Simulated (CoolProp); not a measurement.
R1123 at 298.15 K and 3.21 MPa is throttled through a valve to 1.8 MPa with no heat exchange. Each further row changes one setting.

The numbers come from the reference Helmholtz-energy equation of state, Akasaka 2020 in CoolProp.

```tsv
case	temperature change (K)	final phase	final density (kg/m³)
as stated	-6.5	?	588
outlet pressure 0.54 MPa	-46.8	two-phase, vapour fraction 0.359	?
outlet pressure 2.34 MPa	?	liquid	?
```

**Question.** Some entries are withheld; supply them.

**Answer.** 
- as stated, final phase: two-phase, vapour fraction 0.067
- outlet pressure 0.54 MPa, final density (kg/m³): 64.5
- outlet pressure 2.34 MPa, temperature change (K): -0.4
- outlet pressure 2.34 MPa, final density (kg/m³): 1000
